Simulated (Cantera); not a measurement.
Equilibrium for silicon oxide and oxynitride deposition: TEOS + N2O + N2

Input: 1 mol TEOS, 1.8 mol N2O, 13 mol N2.

Method: chemical equilibrium by Gibbs-energy minimisation in Cantera with the NASA 1993 tables (ideal gas, pure condensed phases). Candidate condensed phases: C, C6H6, C7H8, C8H18, H2O, Si, SiC, SiO2, Si2N2O, Si3N4; 151 gas species. The feed counts by its element totals alone. Mutual solubility and eutectic melting of coexisting phases are not modelled. The tables hold silica as quartz up to 1696 K and as liquid above; real silica turns to tridymite and cristobalite and melts near 1996 K. Kinetics and transport are ignored.

Task: Map the stable condensed phases over T = 500, 700, 900, 1100, 1300, 1500, 1700, 1900, 2100 K and P in Pa = 5, 26, 140, 710, 3700, 19000, 100000.

Result: 
```
T in K \ P in Pa
              5     26    140    710   3700  19000 100000
   2100       A      A      B      B      B      B      B
   1900       B      B      B      B      B      B      B
   1700       B      B      B      B      B      C      C
   1500       B      B      B      C      C      C      C
   1300       B      C      C      C      C      D      D
   1100       C      C      E      D      D      D      D
    900       D      D      D      D      D      D      D
    700       D      D      D      D      D      D      D
    500       D      D      D      D      D      D      D
```
A: C; B: C + SiC; C: C + Si2N2O; D: C + SiO2; E: C + SiO2 + Si2N2O.
